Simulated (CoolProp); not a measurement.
Properties of CF3OCH3 (HFE-143m) along the isobar 7200 kPa.

Values from CoolProp's reference Helmholtz-energy equation of state, Akasaka 2012.

```tsv
T (K)	phase	density (kg/m³)	expansivity (1/kK)	fugacity coefficient
301.3	liquid	1117	2.610	0.09513
310.4	liquid	1090	2.787	0.1185
319.5	liquid	1062	3.000	0.1450
328.7	liquid	1031	3.263	0.1749
337.8	liquid	999.8	3.585	0.2075
346.9	liquid	966.0	3.991	0.2427
356.1	liquid	929.0	4.521	0.2808
365.2	liquid	888.9	5.218	0.3205
374.3	liquid	844.2	6.174	0.3617
383.5	supercritical	792.8	7.568	0.4042
392.6	supercritical	733.6	9.658	0.4464
401.7	supercritical	662.9	12.78	0.4878
410.9	supercritical	579.7	16.18	0.5277
420	supercritical	497.3	16.92	0.5642
```
